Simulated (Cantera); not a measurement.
Source: NASA polynomial tables (part measured, part estimated), evaluated in Cantera. Values are per mole of reaction as written; species without (g) are pure solids or liquids, kept so even where they would boil at 1 bar. The tables hold silica as quartz up to 1696 K and as liquid above; real silica melts near 1996 K as cristobalite.

Q: Between 1998 and 2998 K, where is each reaction favourable under standard conditions?
- Si + O2(g) ⇌ SiO2
- C + O2(g) ⇌ CO2(g)
- 2 Si + O2(g) ⇌ 2 SiO(g)

A: 
- Si + O2(g) ⇌ SiO2: ΔG° is -551 kJ at 1998 K and -363 kJ at 2998 K; it stays negative (K > 1). ΔH° is -916 kJ and ΔS° -184 J/K at 2998 K.
- C + O2(g) ⇌ CO2(g): ΔG° is -396 kJ at 1998 K and -395 kJ at 2998 K; it stays negative (K > 1). ΔH° is -400 kJ and ΔS° -2 J/K at 2998 K.
- 2 Si + O2(g) ⇌ 2 SiO(g): ΔG° is -513 kJ at 1998 K and -601 kJ at 2998 K; it stays negative (K > 1). ΔH° is -348 kJ and ΔS° 84 J/K at 2998 K.
